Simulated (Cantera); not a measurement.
Feed: 1 mol c-C4F8, 0.037 mol F2, 1 mol H2, held at 2375 K and 100 Torr.

Method: chemical equilibrium by Gibbs-energy minimisation in Cantera with the NASA 1993 tables (ideal gas, pure condensed phases). The feed counts by its element totals alone. The tables' values for C2F4 are old estimates; treat these amounts as uncertain. Gases not in the tables: C2F6 and larger saturated fluorocarbons. Equilibrium is a limit: real reactors are often held back by kinetics, nucleation or transport.

```csv
species,before,after
HF,0.478,0.409
CF2,0.199,0.284
F,0.0724,0.177
CF4,0.235,0.115
CF3,0.0136,0.0114
CHF3,1.38e-5,4.05e-6
CF,0.00158,0.00384
C2F4,1.93e-5,9.46e-6
H,1.46e-5,2.14e-5
C2F2,1.19e-5,1.71e-5
"C(graphite), mol",2.12,1.97
```
Gas species are given as mole fractions.

What was changed between the two runs?
(A) temperature from 2375 K to 1348 K
(B) temperature from 2375 K to 748.15 K
(C) temperature from 2375 K to 848 K
(D) pressure from 100 Torr to 24.0 Torr

D, pressure from 100 Torr to 24.0 Torr
